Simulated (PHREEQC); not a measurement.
Model water analysis in mg/L, 25 °C, pH 2.38, pe 9.8: Na 182; K 70.4; Ca 142; Mg 101; Cl 286; S(6) as SO4 1250; Cu(2) 42.6.

Valence states are taken as typed.

Model: ion-association model, phreeqc.dat, run in PHREEQC.

**Question.** Give the saturation index SI = log(IAP/K) of Sylvite (KCl), Halite (NaCl), Gypsum (CaSO4:2H2O), before anything precipitates. Which could form?

**Answer.** Sylvite -5.91; Halite -5.93; Gypsum -0.70. All of them are undersaturated. (pH 2.38.)
